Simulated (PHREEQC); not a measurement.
PHREEQC input (ion-association model, wateq4f.dat):

```
SOLUTION 1
  temp 25
  units mmol/kgw
  pH 7 charge
  F 9.78
  K 0.58
END
```

Output:

```
Initial solution 1.

-----------------------------Solution composition------------------------------

	Elements           Molality       Moles

	F                 9.780e-03   9.780e-03
	K                 5.800e-04   5.800e-04

----------------------------Description of solution----------------------------

                                       pH  =   2.718      Charge balance
                                       pe  =   4.000
                        Activity of water  =   1.000
                 Ionic strength (mol/kgw)  =   2.598e-03
                       Mass of water (kg)  =   1.000e+00
                 Total alkalinity (eq/kg)  =  -9.200e-03
                       Temperature (°C)  =  25.00
                  Electrical balance (eq)  =  -1.013e-13
 Percent error, 100*(Cat-|An|)/(Cat+|An|)  =  -0.00
                               Iterations  =   7
                                  Total H  = 1.110216e+02
                                  Total O  = 5.550622e+01

----------------------------Distribution of species----------------------------

                                               Log       Log       Log    mole V
   Species          Molality    Activity  Molality  Activity     Gamma  cm³/mol

   H+              2.018e-03   1.916e-03    -2.695    -2.718    -0.023      0.00
   OH-             5.528e-12   5.224e-12   -11.257   -11.282    -0.025     (0)
   H2O             5.551e+01   9.998e-01     1.744    -0.000     0.000     18.07
F             9.780e-03
   HF              6.869e-03   6.873e-03    -2.163    -2.163     0.000     (0)
   F-              2.531e-03   2.392e-03    -2.597    -2.621    -0.025     (0)
   H2F2            1.230e-04   1.231e-04    -3.910    -3.910     0.000     (0)
   HF2-            6.676e-05   6.309e-05    -4.176    -4.200    -0.025     (0)
H(0)          5.194e-17
   H2              2.597e-17   2.598e-17   -16.586   -16.585     0.000     (0)
K             5.800e-04
   K+              5.800e-04   5.482e-04    -3.237    -3.261    -0.025     (0)
O(0)          0.000e+00
   O2              0.000e+00   0.000e+00   -59.210   -59.210     0.000     (0)

------------------------------Saturation indices-------------------------------

  Phase               SI** log IAP   log K(298 K,   1 atm)

  H2(g)           -13.44    -16.59   -3.15  H2
  H2O(g)           -1.51     -0.00    1.51  H2O
  O2(g)           -56.32    -59.21   -2.89  O2

**For a gas, SI = log10(fugacity). Fugacity = pressure * phi / 1 atm.
  For ideal gases, phi = 1.
```

This is a speciation only: nothing precipitates in the calculation. Rows of some solids may be left out of the saturation table. The pe isn't typed and stays at its default of 4, so the indices of metals, sulfur and redox gases mean little.
